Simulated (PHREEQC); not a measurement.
0.55 mol of Pyrite (FeS2) reacts with 1 kg of water holding 0.0017 mol Na2CO3 at 25 °C by the database's rate law, with log area -0.3 (m² per mol), exponents 0.67, 0.5 (O2) and -0.11 (H+). Oxygen alone is held at its pressure in air (log pO2 = -0.68). The system is closed to CO2. Only these solids could form: Hematite.

Base run: PHREEQC, ion-association model, phreeqc.dat. Each further column changes one thing. The table gives pH.

```csv
time (s),base,surface area ten times larger
6250,10.63,10.58
18750,10.62,___
31250,10.61,10.33
43750,10.59,10.19
56250,10.58,___
62500,10.58,9.97
75000,10.57,9.80
87500,10.55,___
100000,10.54,9.32
```

Task: Complete the blanks.

Result: 
- 18750, surface area ten times larger: 10.45
- 56250, surface area ten times larger: 10.05
- 87500, surface area ten times larger: 9.59
